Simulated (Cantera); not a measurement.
A closed system holds: 1 mol Si, 4.8 mol NH₃, 0.41 mol CO, equilibrated at 1125 °C and 75.0 Torr.

Method: chemical equilibrium by Gibbs-energy minimisation in Cantera with the NASA 1993 tables (ideal gas, pure condensed phases). Candidate condensed phases: C, C₆H₆, C₇H₈, C₈H₁₈, H₂O, Si, SiC, SiO₂, Si₂N₂O, Si₃N₄; 151 gas species. Mutual solubility and eutectic melting of coexisting phases are not modelled. The numbers say what is thermodynamically allowed, not how fast it happens.

Base state: H₂ 0.793, N₂ 0.206, CH₄ 0.000275, HCN 0.000198, CO 3.61e-5, H 1.34e-5 (mole fractions); condensed: C(graphite) + Si₂N₂O(s) + Si₃N₄(s).

Question: What changes in the equilibrium state with this change: pressure from 75.0 Torr to 600 Torr?

Answer: 
```
species             before     after
----------------  --------  --------
H₂                   0.793     0.791
N₂                   0.206     0.207
CH₄               0.000275   0.00218
NH₃                2.76e-6   2.20e-5
CO                 3.61e-5   9.02e-6
H                  1.34e-5   4.72e-6
HCN               0.000198  0.000198
C(graphite), mol     0.405     0.388
Si₂N₂O(s), mol       0.410     0.410
Si₃N₄(s), mol       0.0602    0.0601
```
